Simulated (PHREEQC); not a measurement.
PHREEQC input (ion-association model, wateq4f.dat):

```
SOLUTION 1
  temp 25
  units mmol/kgw
  pH 3.03
  pe 12.8
  Na 15.5 charge
  K 5.03
  Ca 11.8
  Mg 1.46
  Cl 3.43
  S(6) 22.5
  F 0.00677
  Fe(3) 0.0122
  N(5) 0.538
  Zn 0.0248
  Mn(2) 1.44
END
```

Output:

```
Initial solution 1.

-----------------------------Solution composition------------------------------

	Elements           Molality       Moles

	Ca                1.180e-02   1.180e-02
	Cl                3.430e-03   3.430e-03
	F                 6.770e-06   6.770e-06
	Fe(3)             1.220e-05   1.220e-05
	K                 5.030e-03   5.030e-03
	Mg                1.460e-03   1.460e-03
	Mn(2)             1.440e-03   1.440e-03
	N(5)              5.380e-04   5.380e-04
	Na                1.256e-02   1.256e-02  Charge balance
	S(6)              2.250e-02   2.250e-02
	Zn                2.480e-05   2.480e-05

----------------------------Description of solution----------------------------

                                       pH  =   3.030
                                       pe  =  12.800
                        Activity of water  =   0.999
                 Ionic strength (mol/kgw)  =   6.116e-02
                       Mass of water (kg)  =   1.000e+00
                 Total alkalinity (eq/kg)  =  -1.919e-03
                       Temperature (°C)  =  25.00
                  Electrical balance (eq)  =   1.266e-17
 Percent error, 100*(Cat-|An|)/(Cat+|An|)  =   0.00
                               Iterations  =   8
                                  Total H  = 1.110143e+02
                                  Total O  = 5.559783e+01

----------------------------Distribution of species----------------------------

                                               Log       Log       Log    mole V
   Species          Molality    Activity  Molality  Activity     Gamma  cm³/mol

   H+              1.104e-03   9.333e-04    -2.957    -3.030    -0.073      0.00
   OH-             1.344e-11   1.072e-11   -10.872   -10.970    -0.098     (0)
   H2O             5.551e+01   9.991e-01     1.744    -0.000     0.000     18.07
Ca            1.180e-02
   Ca+2            7.373e-03   3.303e-03    -2.132    -2.481    -0.349     (0)
   CaSO4           4.397e-03   4.459e-03    -2.357    -2.351     0.006     (0)
   CaHSO4+         3.011e-05   2.438e-05    -4.521    -4.613    -0.092     (0)
   CaF+            7.772e-08   6.359e-08    -7.109    -7.197    -0.087     (0)
   CaOH+           7.134e-13   5.869e-13   -12.147   -12.231    -0.085     (0)
Cl            3.430e-03
   Cl-             3.424e-03   2.737e-03    -2.465    -2.563    -0.097     (0)
   MnCl+           5.834e-06   4.745e-06    -5.234    -5.324    -0.090     (0)
   ZnCl+           5.744e-08   4.614e-08    -7.241    -7.336    -0.095     (0)
   FeCl+2          1.680e-08   7.356e-09    -7.775    -8.133    -0.359     (0)
   MnCl2           5.590e-09   5.669e-09    -8.253    -8.247     0.006     (0)
   ZnCl2           1.304e-10   1.322e-10    -9.885    -9.879     0.006     (0)
   FeCl2+          1.111e-10   8.993e-11    -9.954   -10.046    -0.092     (0)
   MnCl3-          5.253e-12   4.273e-12   -11.280   -11.369    -0.090     (0)
   ZnOHCl          5.991e-13   6.076e-13   -12.222   -12.216     0.006     (0)
   ZnCl3-          5.055e-13   4.060e-13   -12.296   -12.391    -0.095     (0)
   FeCl3           2.427e-14   2.461e-14   -13.615   -13.609     0.006     (0)
   ZnCl4-2         1.272e-15   5.569e-16   -14.895   -15.254    -0.359     (0)
F             6.770e-06
   HF              3.050e-06   3.093e-06    -5.516    -5.510     0.006     (0)
   F-              2.771e-06   2.210e-06    -5.557    -5.656    -0.098     (0)
   FeF+2           7.122e-07   3.117e-07    -6.147    -6.506    -0.359     (0)
   CaF+            7.772e-08   6.359e-08    -7.109    -7.197    -0.087     (0)
   MgF+            7.063e-08   5.709e-08    -7.151    -7.243    -0.092     (0)
   FeF2+           3.372e-08   2.743e-08    -7.472    -7.562    -0.090     (0)
   NaF             1.237e-08   1.255e-08    -7.908    -7.901     0.006     (0)
   MnF+            8.000e-09   6.507e-09    -8.097    -8.187    -0.090     (0)
   ZnF+            2.415e-10   1.955e-10    -9.617    -9.709    -0.092     (0)
   FeF3            9.474e-11   9.608e-11   -10.023   -10.017     0.006     (0)
   HF2-            3.289e-11   2.623e-11   -10.483   -10.581    -0.098     (0)
   H2F2            2.459e-11   2.494e-11   -10.609   -10.603     0.006     (0)
Fe(3)         1.220e-05
   FeSO4+          8.116e-06   6.602e-06    -5.091    -5.180    -0.090     (0)
   FeOH+2          1.405e-06   6.152e-07    -5.852    -6.211    -0.359     (0)
   Fe(SO4)2-       1.207e-06   9.771e-07    -5.918    -6.010    -0.092     (0)
   FeF+2           7.122e-07   3.117e-07    -6.147    -6.506    -0.359     (0)
   Fe+3            4.028e-07   8.900e-08    -6.395    -7.051    -0.656     (0)
   Fe(OH)2+        2.668e-07   2.181e-07    -6.574    -6.661    -0.088     (0)
   FeHSO4+2        3.841e-08   1.650e-08    -7.416    -7.783    -0.367     (0)
   FeF2+           3.372e-08   2.743e-08    -7.472    -7.562    -0.090     (0)
   FeCl+2          1.680e-08   7.356e-09    -7.775    -8.133    -0.359     (0)
   Fe2(OH)2+4      2.993e-10   1.019e-11    -9.524   -10.992    -1.468     (0)
   FeCl2+          1.111e-10   8.993e-11    -9.954   -10.046    -0.092     (0)
   FeF3            9.474e-11   9.608e-11   -10.023   -10.017     0.006     (0)
   Fe(OH)3         2.965e-11   3.007e-11   -10.528   -10.522     0.006     (0)
   Fe3(OH)4+5      9.133e-14   4.640e-16   -13.039   -15.333    -2.294     (0)
   FeCl3           2.427e-14   2.461e-14   -13.615   -13.609     0.006     (0)
   Fe(OH)4-        3.593e-17   2.936e-17   -16.445   -16.532    -0.088     (0)
H(0)          3.054e-35
   H2              1.527e-35   1.549e-35   -34.816   -34.810     0.006     (0)
K             5.030e-03
   K+              4.807e-03   3.842e-03    -2.318    -2.415    -0.097     (0)
   KSO4-           2.235e-04   1.826e-04    -3.651    -3.738    -0.088     (0)
Mg            1.460e-03
   Mg+2            8.485e-04   3.910e-04    -3.071    -3.408    -0.336     (0)
   MgSO4           6.114e-04   6.201e-04    -3.214    -3.208     0.006     (0)
   MgF+            7.063e-08   5.709e-08    -7.151    -7.243    -0.092     (0)
   MgOH+           1.838e-12   1.520e-12   -11.736   -11.818    -0.083     (0)
Mn(2)         1.440e-03
   Mn+2            9.293e-04   4.256e-04    -3.032    -3.371    -0.339     (0)
   MnSO4           5.048e-04   5.120e-04    -3.297    -3.291     0.006     (0)
   MnCl+           5.834e-06   4.745e-06    -5.234    -5.324    -0.090     (0)
   MnF+            8.000e-09   6.507e-09    -8.097    -8.187    -0.090     (0)
   MnCl2           5.590e-09   5.669e-09    -8.253    -8.247     0.006     (0)
   Mn(NO3)2        3.031e-10   3.074e-10    -9.518    -9.512     0.006     (0)
   MnOH+           1.440e-11   1.171e-11   -10.842   -10.931    -0.090     (0)
   MnCl3-          5.253e-12   4.273e-12   -11.280   -11.369    -0.090     (0)
   Mn(OH)3-        1.017e-29   8.275e-30   -28.993   -29.082    -0.090     (0)
N(5)          5.380e-04
   NO3-            5.380e-04   4.260e-04    -3.269    -3.371    -0.101     (0)
   Mn(NO3)2        3.031e-10   3.074e-10    -9.518    -9.512     0.006     (0)
Na            1.256e-02
   Na+             1.215e-02   9.866e-03    -1.915    -2.006    -0.091     (0)
   NaSO4-          4.093e-04   3.345e-04    -3.388    -3.476    -0.088     (0)
   NaF             1.237e-08   1.255e-08    -7.908    -7.901     0.006     (0)
O(0)          3.421e-23
   O2              1.710e-23   1.735e-23   -22.767   -22.761     0.006     (0)
S(6)          2.250e-02
   SO4-2           1.554e-02   6.765e-03    -1.808    -2.170    -0.361     (0)
   CaSO4           4.397e-03   4.459e-03    -2.357    -2.351     0.006     (0)
   HSO4-           7.593e-04   6.138e-04    -3.120    -3.212    -0.092     (0)
   MgSO4           6.114e-04   6.201e-04    -3.214    -3.208     0.006     (0)
   MnSO4           5.048e-04   5.120e-04    -3.297    -3.291     0.006     (0)
   NaSO4-          4.093e-04   3.345e-04    -3.388    -3.476    -0.088     (0)
   KSO4-           2.235e-04   1.826e-04    -3.651    -3.738    -0.088     (0)
   CaHSO4+         3.011e-05   2.438e-05    -4.521    -4.613    -0.092     (0)
   ZnSO4           9.794e-06   9.933e-06    -5.009    -5.003     0.006     (0)
   FeSO4+          8.116e-06   6.602e-06    -5.091    -5.180    -0.090     (0)
   Zn(SO4)2-2      1.272e-06   5.462e-07    -5.896    -6.263    -0.367     (0)
   Fe(SO4)2-       1.207e-06   9.771e-07    -5.918    -6.010    -0.092     (0)
   FeHSO4+2        3.841e-08   1.650e-08    -7.416    -7.783    -0.367     (0)
Zn            2.480e-05
   Zn+2            1.368e-05   6.263e-06    -4.864    -5.203    -0.339     (0)
   ZnSO4           9.794e-06   9.933e-06    -5.009    -5.003     0.006     (0)
   Zn(SO4)2-2      1.272e-06   5.462e-07    -5.896    -6.263    -0.367     (0)
   ZnCl+           5.744e-08   4.614e-08    -7.241    -7.336    -0.095     (0)
   ZnF+            2.415e-10   1.955e-10    -9.617    -9.709    -0.092     (0)
   ZnCl2           1.304e-10   1.322e-10    -9.885    -9.879     0.006     (0)
   ZnOH+           9.082e-12   7.352e-12   -11.042   -11.134    -0.092     (0)
   ZnOHCl          5.991e-13   6.076e-13   -12.222   -12.216     0.006     (0)
   ZnCl3-          5.055e-13   4.060e-13   -12.296   -12.391    -0.095     (0)
   ZnCl4-2         1.272e-15   5.569e-16   -14.895   -15.254    -0.359     (0)
   Zn(OH)2         8.910e-17   9.036e-17   -16.050   -16.044     0.006     (0)
   Zn(OH)3-        3.779e-25   3.059e-25   -24.423   -24.514    -0.092     (0)
   Zn(OH)4-2       1.209e-34   5.190e-35   -33.918   -34.285    -0.367     (0)

------------------------------Saturation indices-------------------------------

  Phase               SI** log IAP   log K(298 K,   1 atm)

  Bianchite        -5.61     -7.38   -1.76  ZnSO4:6H2O
  Birnessite       -9.25     34.35   43.60  MnO2
  Brucite         -14.19      2.65   16.84  Mg(OH)2
  Epsomite         -3.44     -5.58   -2.14  MgSO4:7H2O
  Fe(OH)2.7Cl.3     3.40      0.36   -3.04  Fe(OH)2.7Cl0.3
  Fe(OH)3(a)       -2.85      2.04    4.89  Fe(OH)3
  Fluorite         -3.19    -13.79  -10.60  CaF2
  Goethite          3.04      2.04   -1.00  FeOOH
  Goslarite        -5.42     -7.38   -1.96  ZnSO4:7H2O
  Gypsum           -0.07     -4.65   -4.58  CaSO4:2H2O
  H2(g)           -31.66    -34.81   -3.15  H2
  H2O(g)           -1.51     -0.00    1.51  H2O
  Halite           -6.15     -4.57    1.58  NaCl
  Hausmannite     -21.30     39.73   61.03  Mn3O4
  Hematite          8.09      4.08   -4.01  Fe2O3
  Jarosite(ss)     -0.01     -9.84   -9.83  (K0.77Na0.03H0.2)Fe3(SO4)2(OH)6
  Jarosite-K       -0.52     -9.73   -9.21  KFe3(SO4)2(OH)6
  Jarosite-Na      -4.04     -9.32   -5.28  NaFe3(SO4)2(OH)6
  JarositeH        -4.95    -10.34   -5.39  (H3O)Fe3(SO4)2(OH)6
  Maghemite        -2.31      4.08    6.39  Fe2O3
  Manganite        -6.82     18.52   25.34  MnOOH
  Mirabilite       -5.07     -6.19   -1.11  Na2SO4:10H2O
  MnCl2:4H2O      -11.21     -8.50    2.71  MnCl2:4H2O
  MnSO4            -8.21     -5.54    2.67  MnSO4
  Nsutite          -8.22     34.35   42.56  MnO2
  O2(g)           -19.87    -22.76   -2.89  O2
  Portlandite     -19.22      3.58   22.80  Ca(OH)2
  Pyrochroite     -12.51      2.69   15.20  Mn(OH)2
  Pyrolusite       -7.03     34.35   41.38  MnO2
  Thenardite       -6.00     -6.18   -0.18  Na2SO4
  Zincite(c)      -10.28      0.86   11.14  ZnO
  Zincosite       -10.38     -7.37    3.01  ZnSO4
  Zn(NO3)2:6H2O   -15.39    -11.95    3.44  Zn(NO3)2:6H2O
  Zn(OH)2-a       -11.59      0.86   12.45  Zn(OH)2
  Zn(OH)2-b       -10.89      0.86   11.75  Zn(OH)2
  Zn(OH)2-c       -11.34      0.86   12.20  Zn(OH)2
  Zn(OH)2-e       -10.64      0.86   11.50  Zn(OH)2
  Zn(OH)2-g       -10.85      0.86   11.71  Zn(OH)2
  Zn2(OH)2SO4     -14.02     -6.52    7.50  Zn2(OH)2SO4
  Zn2(OH)3Cl      -19.08     -3.88   15.20  Zn2(OH)3Cl
  Zn3O(SO4)2      -32.91    -13.89   19.02  ZnO:2ZnSO4
  Zn4(OH)6SO4     -33.20     -4.80   28.40  Zn4(OH)6SO4
  Zn5(OH)8Cl2     -45.40     -6.90   38.50  Zn5(OH)8Cl2
  ZnCl2           -17.36    -10.33    7.03  ZnCl2
  ZnF2            -14.99    -16.51   -1.52  ZnF2
  ZnMetal         -56.56    -30.80   25.76  Zn
  ZnO(a)          -10.45      0.86   11.31  ZnO
  ZnSO4:H2O        -6.80     -7.37   -0.57  ZnSO4:H2O

**For a gas, SI = log10(fugacity). Fugacity = pressure * phi / 1 atm.
  For ideal gases, phi = 1.
```

Precipitation was switched off in this run. Saturation is exceeded, for instance for Hematite (slow to form), Goethite (slow to form); the values hold only as long as no solid forms. Species that the database lacks are ignored. Fluoro complexes past AlF4- and FeF3 are missing from the database. Rows of some solids may be left out of the saturation table.
